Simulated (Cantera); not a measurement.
Mixture: 7.04 % C2H4, 21.1 % O2, 71.8 % N2, equivalence ratio 1.0, at 2.50 bar, adiabatic and at constant pressure. Ignition delay is the time to a rise of 400 K.

Detailed kinetics in Cantera: GRI-Mech 3.0 (53 species, 325 reactions). GRI-Mech 3.0 was tuned for natural gas; its chemistry of ethylene as a main component is partial and can be far from experiment.

Task: Predict: delay at 1400 K; delay at 1475 K; delay at 1550 K; delay at 1625 K; delay at 1700 K; apparent activation energy between 1550 and 1700 K.

Result: 
| Property | Result |
|---|---|
| delay at 1400 K | 24.9 µs |
| delay at 1475 K | 15.6 µs |
| delay at 1550 K | 10.9 µs |
| delay at 1625 K | 8.16 µs |
| delay at 1700 K | 6.34 µs |
| apparent activation energy between 1550 and 1700 K | 80 kJ/mol |
